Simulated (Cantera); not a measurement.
Input (Python, Cantera) and output of one run.

```python
import numpy as np
import cantera as ct

gas_names = """
    C CH CH2 CH3 CH2OH CH3O CH4 CH3OH CO CO2 COOH C2 C2H CHCO,ketyl C2H2,acetylene C2H2,vinylidene
    CH2CO,ketene C2H3,vinyl CH3CO,acetyl C2H4 C2H4O,ethylen CH3CHO,ethanal CH3COOH (HCOOH)2 C2H5 C2H6
    CH3OCH3 C2H5OH C2O C3 C3H3,propargyl C3H4,allene C3H4,propyne C3H4,cyclo- C3H5,allyl C3H6,propylene
    C3H6,cyclo- C3H6O C3H7,n-propyl C3H7,i-propyl C3H8 C3H8O,1propanol C3H8O,2propanol C3O2 C4 C4H2
    C4H4,1,3-cyclo- C4H6,butadiene C4H6,2-butyne C4H6,cyclo- C4H8,1-butene C4H8,cis2-buten
    C4H8,tr2-butene C4H8,isobutene C4H8,cyclo- (CH3COOH)2 C4H9,n-butyl C4H9,i-butyl C4H9,s-butyl
    C4H9,t-butyl C4H10,isobutane C4H10,n-butane C5 C5H6,1,3cyclo- C5H8,cyclo- C5H10,1-pentene
    C5H10,cyclo- C5H11,pentyl C5H11,t-pentyl C5H12,n-pentane C5H12,i-pentane CH3C(CH3)2CH3 C6H2
    C6H5,phenyl C6H5O,phenoxy C6H6 C6H5OH,phenol C6H10,cyclo- C6H12,1-hexene C6H12,cyclo- C6H13,n-hexyl
    C7H7,benzyl C7H8 C7H8O,cresol C7H14,1-heptene C7H15,n-heptyl C7H16,n-heptane C8H8,styrene
    C8H10,ethylbenz C8H16,1-octene C8H17,n-octyl C8H18,isooctane C8H18,n-octane C9H19,n-nonyl
    C10H8,naphthale C10H21,n-decyl C12H9,o-bipheny C12H10,bipheny H HCO HO2 H2 HCHO,formaldehy HCOOH H2O
    H2O2 O OH O2 O3 Si SiC SiC2 SiC4H12 SiH SiH2 SiH3 SiH4 SiO SiO2 Si2 Si2C Si3
""".split()
cond_names = """
    C(gr) C6H6(L) C7H8(L) C8H18(L),n-octa H2O(s) H2O(L) Si(cr) Si(L) SiC(b) SiO2(Lqz) SiO2(hqz) SiO2(L)
""".split()


def load(file, names, dense=False):
    # The tables refer to 1 bar. Condensed volumes are neglected.
    table = {s.name: s for s in ct.Species.list_from_file(file)}
    out = []
    for n in names:
        d = dict(table[n].input_data)
        d["thermo"] = dict(d["thermo"], **{"reference-pressure": 1e5})
        if dense:
            d["equation-of-state"] = {"model": "constant-volume", "density": "1e6 g/cm^3"}
        out.append(ct.Species.from_dict(d))
    return out


gas = ct.Solution(thermo="ideal-gas", species=load("nasa_gas.yaml", gas_names))
cond = {s.name: ct.Solution(thermo="fixed-stoichiometry", species=[s], name=s.name)
        for s in load("nasa_condensed.yaml", cond_names, dense=True)}
atoms = {
    'SiC': {'Si': 1, 'C': 1},
    'O2': {'O': 2},
    'H2': {'H': 2},
}
top_T = {'C(gr)': 4500, 'SiC(b)': 3050}  # K; cautious upper limits of use, not melting points


def equilibrate(T, P, feed):
    n = {}
    for name, mol in feed.items():
        for a, k in atoms[name].items():
            n[a] = n.get(a, 0.0) + k * mol
    gas.TPX = T, P, n
    mass = sum(n.values()) * gas.mean_molecular_weight
    gas.equilibrate("TP")
    valid = [c for c in cond.values() if c.min_temp <= T <= top_T.get(c.name, c.max_temp)]
    mix = ct.Mixture([(gas, mass / gas.mean_molecular_weight)] + [(c, 0.0) for c in valid])
    mix.T, mix.P = T, P
    mix.equilibrate("TP", solver="vcs", rtol=1e-11, max_steps=5000)
    return mix


results = []
P = 180000  # Pa
for T in [1023, 1173, 1323, 1473, 1623, 1773, 1923, 2073, 2223]:
    for m in [1.3, 2.3, 3.9, 6.9, 12, 21, 37, 64, 110, 200, 340]:
        feed = {'SiC': 1, 'O2': 0.02, 'H2': m}  # mol
        mix = equilibrate(T, P, feed)
        results.append((T, P, feed, dict(zip(mix.species_names, mix.species_moles))))

for T, P, feed, n in results:
    print(f"{T:7g} {feed['H2']:10.4g}  " + (" + ".join(c for c in cond_names if n.get(c, 0) > 1e-12) or "gas only"))
```

Result:

```
   1023        1.3  SiC(b) + SiO2(hqz)
   1023        2.3  SiC(b) + SiO2(hqz)
   1023        3.9  SiC(b) + SiO2(hqz)
   1023        6.9  SiC(b) + SiO2(hqz)
   1023         12  SiC(b) + SiO2(hqz)
   1023         21  SiC(b) + SiO2(hqz)
   1023         37  SiC(b) + SiO2(hqz)
   1023         64  SiC(b) + SiO2(hqz)
   1023        110  SiC(b) + SiO2(hqz)
   1023        200  SiC(b) + SiO2(hqz)
   1023        340  Si(cr) + SiC(b) + SiO2(hqz)
   1173        1.3  SiC(b) + SiO2(hqz)
   1173        2.3  SiC(b) + SiO2(hqz)
   1173        3.9  SiC(b) + SiO2(hqz)
   1173        6.9  SiC(b) + SiO2(hqz)
   1173         12  SiC(b) + SiO2(hqz)
   1173         21  SiC(b) + SiO2(hqz)
   1173         37  SiC(b) + SiO2(hqz)
   1173         64  SiC(b) + SiO2(hqz)
   1173        110  SiC(b) + SiO2(hqz)
   1173        200  SiC(b) + SiO2(hqz)
   1173        340  SiC(b) + SiO2(hqz)
   1323        1.3  C(gr) + SiC(b) + SiO2(hqz)
   1323        2.3  SiC(b) + SiO2(hqz)
   1323        3.9  SiC(b) + SiO2(hqz)
   1323        6.9  SiC(b) + SiO2(hqz)
   1323         12  SiC(b) + SiO2(hqz)
   1323         21  SiC(b) + SiO2(hqz)
   1323         37  SiC(b) + SiO2(hqz)
   1323         64  SiC(b) + SiO2(hqz)
   1323        110  SiC(b) + SiO2(hqz)
   1323        200  SiC(b) + SiO2(hqz)
   1323        340  SiC(b) + SiO2(hqz)
   1473        1.3  SiC(b) + SiO2(hqz)
   1473        2.3  SiC(b) + SiO2(hqz)
   1473        3.9  SiC(b) + SiO2(hqz)
   1473        6.9  SiC(b) + SiO2(hqz)
   1473         12  SiC(b) + SiO2(hqz)
   1473         21  SiC(b) + SiO2(hqz)
   1473         37  SiC(b) + SiO2(hqz)
   1473         64  SiC(b) + SiO2(hqz)
   1473        110  SiC(b) + SiO2(hqz)
   1473        200  SiC(b) + SiO2(hqz)
   1473        340  SiC(b)
   1623        1.3  SiC(b) + SiO2(hqz)
   1623        2.3  SiC(b) + SiO2(hqz)
   1623        3.9  SiC(b) + SiO2(hqz)
   1623        6.9  SiC(b) + SiO2(hqz)
   1623         12  SiC(b) + SiO2(hqz)
   1623         21  SiC(b)
   1623         37  SiC(b)
   1623         64  SiC(b)
   1623        110  SiC(b)
   1623        200  SiC(b)
   1623        340  SiC(b)
   1773        1.3  SiC(b) + SiO2(L)
   1773        2.3  SiC(b)
   1773        3.9  SiC(b)
   1773        6.9  SiC(b)
   1773         12  SiC(b)
   1773         21  SiC(b)
   1773         37  SiC(b)
   1773         64  SiC(b)
   1773        110  SiC(b)
   1773        200  SiC(b)
   1773        340  SiC(b)
   1923        1.3  SiC(b)
   1923        2.3  SiC(b)
   1923        3.9  SiC(b)
   1923        6.9  SiC(b)
   1923         12  SiC(b)
   1923         21  SiC(b)
   1923         37  SiC(b)
   1923         64  SiC(b)
   1923        110  SiC(b)
   1923        200  SiC(b)
   1923        340  SiC(b)
   2073        1.3  SiC(b)
   2073        2.3  SiC(b)
   2073        3.9  SiC(b)
   2073        6.9  SiC(b)
   2073         12  SiC(b)
   2073         21  SiC(b)
   2073         37  SiC(b)
   2073         64  SiC(b)
   2073        110  SiC(b)
   2073        200  SiC(b)
   2073        340  SiC(b)
   2223        1.3  SiC(b)
   2223        2.3  SiC(b)
   2223        3.9  SiC(b)
   2223        6.9  SiC(b)
   2223         12  SiC(b)
   2223         21  SiC(b)
   2223         37  SiC(b)
   2223         64  SiC(b)
   2223        110  SiC(b)
   2223        200  SiC(b)
   2223        340  SiC(b)
```

Equilibrium computed with Cantera from the NASA thermochemical tables; the gas is ideal and each condensed phase is pure. Mutual solubility and eutectic melting of coexisting phases are not modelled. The tables hold silica as quartz up to 1696 K and as liquid above; real silica turns to tridymite and cristobalite and melts near 1996 K.
